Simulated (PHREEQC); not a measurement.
PHREEQC input (Pitzer model, pitzer.dat):

```
SOLUTION 1
  temp 25
  units mol/kgw
  pH 7 charge
  Cl 0.058
  S(6) 0.0541
  Fe 0.0465
  Na 0.0152
END
```

Output (species under 1e-12 mol/kgw left out):

```
Initial solution 1.

-----------------------------Solution composition------------------------------

	Elements           Molality       Moles

	Cl                5.800e-02   5.800e-02
	Fe                4.650e-02   4.650e-02
	Na                1.520e-02   1.520e-02
	S(6)              5.410e-02   5.410e-02

----------------------------Description of solution----------------------------

                                       pH  =   1.546      Charge balance
                                       pe  =   4.000
    Specific Conductance (µS/cm,  25°C)  = 21683
                        Density (g/cm³)  =   1.00582
                               Volume (L)  =   1.00441
                        Activity of water  =   0.997
                 Ionic strength (mol/kgw)  =   2.277e-01
                       Mass of water (kg)  =   1.000e+00
                 Total alkalinity (eq/kg)  =  -5.800e-02
                       Temperature (°C)  =  25.00
                  Electrical balance (eq)  =  -2.958e-11
 Percent error, 100*(Cat-|An|)/(Cat+|An|)  =  -0.00
                               Iterations  =  17
                         Gamma iterations  =   4
                      Osmotic coefficient  =   0.81599
                         Density of water  =   0.99704
                                  Total H  = 1.110704e+02
                                  Total O  = 5.572262e+01

----------------------------Distribution of species----------------------------

                                                    MacInnes  MacInnes
                                MacInnes       Log       Log       Log    mole V
   Species          Molality    Activity  Molality  Activity     Gamma  cm³/mol

   H+              3.845e-02   2.843e-02    -1.415    -1.546    -0.131      0.00
   H2O             5.551e+01   9.969e-01     1.744    -0.001     0.000     18.07
Cl            5.800e-02
   Cl-             5.800e-02   4.102e-02    -1.237    -1.387    -0.150     18.49
Fe            4.650e-02
   Fe+2            4.650e-02   1.260e-02    -1.333    -1.900    -0.567    -21.20
Na            1.520e-02
   Na+             1.520e-02   1.140e-02    -1.818    -1.943    -0.125     -0.90
S(6)          5.410e-02
   SO4-2           3.455e-02   5.747e-03    -1.462    -2.241    -0.779     16.64
   HSO4-           1.955e-02   1.556e-02    -1.709    -1.808    -0.099     40.68

------------------------------Saturation indices-------------------------------

  Phase               SI** log IAP   log K(298 K,   1 atm)

  H2O(g)           -1.50     -0.00    1.50  H2O
  Halite           -4.91     -3.33    1.58  NaCl
  Mirabilite       -4.90     -6.14   -1.24  Na2SO4:10H2O
  Thenardite       -5.83     -6.13   -0.30  Na2SO4

**For a gas, SI = log10(fugacity). Fugacity = pressure * phi / 1 atm.
  For ideal gases, phi = 1.
```

This is a speciation only: nothing precipitates in the calculation. Rows of some solids may be left out of the saturation table. The pe isn't typed and stays at its default of 4, so the indices of metals, sulfur and redox gases mean little.
